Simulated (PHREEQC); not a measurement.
PHREEQC input (ion-association model, wateq4f.dat):

```
SOLUTION 1
  temp 25
  units mol/kgw
  pH 7 charge
  N(-3) 0.073
  C(4) 5.2e-05
  K 0.000104
END
```

Output (species under 1e-08 mol/kgw left out):

```
Initial solution 1.

-----------------------------Solution composition------------------------------

	Elements           Molality       Moles

	C(4)              5.200e-05   5.200e-05
	K                 1.040e-04   1.040e-04
	N(-3)             7.300e-02   7.300e-02

----------------------------Description of solution----------------------------

                                       pH  =  11.052      Charge balance
                                       pe  =   4.000
                        Activity of water  =   0.999
                 Ionic strength (mol/kgw)  =   1.314e-03
                       Mass of water (kg)  =   1.000e+00
                 Total alkalinity (eq/kg)  =   7.310e-02
                       Total CO2 (mol/kg)  =   5.200e-05
                       Temperature (°C)  =  25.00
                  Electrical balance (eq)  =   2.545e-15
 Percent error, 100*(Cat-|An|)/(Cat+|An|)  =   0.00
                               Iterations  =   9
                                  Total H  = 1.112338e+02
                                  Total O  = 5.550755e+01

----------------------------Distribution of species----------------------------

                                               Log       Log       Log    mole V
   Species          Molality    Activity  Molality  Activity     Gamma  cm³/mol

   OH-             1.173e-03   1.126e-03    -2.931    -2.948    -0.018     (0)
   H2O             5.551e+01   9.987e-01     1.744    -0.001     0.000     18.07
C(4)          5.200e-05
   CO3-2           4.452e-05   3.794e-05    -4.351    -4.421    -0.069     (0)
   HCO3-           7.476e-06   7.183e-06    -5.126    -5.144    -0.017     (0)
K             1.040e-04
   K+              1.040e-04   9.984e-05    -3.983    -4.001    -0.018     (0)
N(-3)         7.300e-02
   NH3             7.183e-02   7.183e-02    -1.144    -1.144     0.000     (0)
   NH4+            1.166e-03   1.119e-03    -2.933    -2.951    -0.018     (0)

------------------------------Saturation indices-------------------------------

  Phase               SI** log IAP   log K(298 K,   1 atm)

  CO2(g)           -8.37     -9.84   -1.47  CO2
  H2(g)           -30.10    -33.25   -3.15  H2
  H2O(g)           -1.51     -0.00    1.51  H2O
  NH3(g)           -2.91     -1.14    1.77  NH3
  O2(g)           -22.98    -25.87   -2.89  O2

**For a gas, SI = log10(fugacity). Fugacity = pressure * phi / 1 atm.
  For ideal gases, phi = 1.
```

Precipitation was switched off in this run. Species that the database lacks are ignored. Rows of some solids may be left out of the saturation table. The pe isn't typed and stays at its default of 4, so the indices of metals, sulfur and redox gases mean little.
